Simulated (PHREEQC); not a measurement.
PHREEQC input (ion-association model, phreeqc.dat):

```
SOLUTION 1
  temp 25
  units mol/kgw
  pH 7 charge
  S(6) 0.0029
  N(5) 0.87
  Al 0.29
END
```

Output:

```
Initial solution 1.

-----------------------------Solution composition------------------------------

	Elements           Molality       Moles

	Al                2.900e-01   2.900e-01
	N(5)              8.700e-01   8.700e-01
	S(6)              2.900e-03   2.900e-03

----------------------------Description of solution----------------------------

                                       pH  =   2.357      Charge balance
                                       pe  =   4.000
    Specific Conductance (µS/cm,  25°C)  = 44719
                        Density (g/cm³)  =   1.04283
                               Volume (L)  =   1.01844
                        Activity of water  =   0.980
                 Ionic strength (mol/kgw)  =   1.732e+00
                       Mass of water (kg)  =   1.000e+00
                 Total alkalinity (eq/kg)  =  -5.800e-03
                       Temperature (°C)  =  25.00
                  Electrical balance (eq)  =   8.722e-11
 Percent error, 100*(Cat-|An|)/(Cat+|An|)  =   0.00
                               Iterations  =  14
                                  Total H  = 1.110187e+02
                                  Total O  = 5.812805e+01

----------------------------Distribution of species----------------------------

                                               Log       Log       Log    mole V
   Species          Molality    Activity  Molality  Activity     Gamma  cm³/mol

   H+              6.023e-03   4.391e-03    -2.220    -2.357    -0.137      0.00
   OH-             4.179e-12   2.259e-12   -11.379   -11.646    -0.267     -1.01
   H2O             5.551e+01   9.802e-01     1.744    -0.009     0.000     18.07
Al            2.900e-01
   Al+3            2.871e-01   1.671e-02    -0.542    -1.777    -1.235    -39.58
   AlSO4+          2.636e-03   1.560e-03    -2.579    -2.807    -0.228     (0)
   AlOH+2          2.366e-04   3.704e-05    -3.626    -4.431    -0.805    -26.38
   Al(SO4)2-       2.461e-06   1.456e-06    -5.609    -5.837    -0.228     (0)
   AlHSO4+2        7.629e-07   6.073e-07    -6.118    -6.217    -0.099     (0)
   Al(OH)2+        1.030e-07   6.481e-08    -6.987    -7.188    -0.201     (0)
   Al(OH)3         1.431e-12   2.132e-12   -11.844   -11.671     0.173     (0)
   Al(OH)4-        1.516e-15   8.969e-16   -14.819   -15.047    -0.228     (0)
H(0)          1.832e-16
   H2              9.159e-17   1.365e-16   -16.038   -15.865     0.173     28.61
N(5)          8.700e-01
   NO3-            8.700e-01   4.439e-01    -0.060    -0.353    -0.292     30.85
O(0)          0.000e+00
   O2              0.000e+00   0.000e+00   -60.841   -60.668     0.173     30.40
S(6)          2.900e-03
   AlSO4+          2.636e-03   1.560e-03    -2.579    -2.807    -0.228     (0)
   SO4-2           2.448e-04   2.953e-05    -3.611    -4.530    -0.919     19.36
   HSO4-           1.334e-05   1.260e-05    -4.875    -4.899    -0.025     41.34
   Al(SO4)2-       2.461e-06   1.456e-06    -5.609    -5.837    -0.228     (0)
   AlHSO4+2        7.629e-07   6.073e-07    -6.118    -6.217    -0.099     (0)

------------------------------Saturation indices-------------------------------

  Phase               SI** log IAP   log K(298 K,   1 atm)

  Al(OH)3(a)       -5.53      5.27   10.80  Al(OH)3
  Gibbsite         -2.84      5.27    8.11  Al(OH)3
  H2(g)           -12.76    -15.86   -3.10  H2
  H2O(g)           -1.51     -0.01    1.50  H2O
  O2(g)           -57.78    -60.67   -2.89  O2

**For a gas, SI = log10(fugacity). Fugacity = pressure * phi / 1 atm.
  For ideal gases, phi = 1.
```

No solid was allowed to form. The ionic strength is past about 0.7 mol/kgw, beyond the range of this activity model, so the values are rough. Complexes and solids missing from the database can't appear. Rows of some solids may be left out of the saturation table. The pe isn't typed and stays at its default of 4, so the indices of metals, sulfur and redox gases mean little.
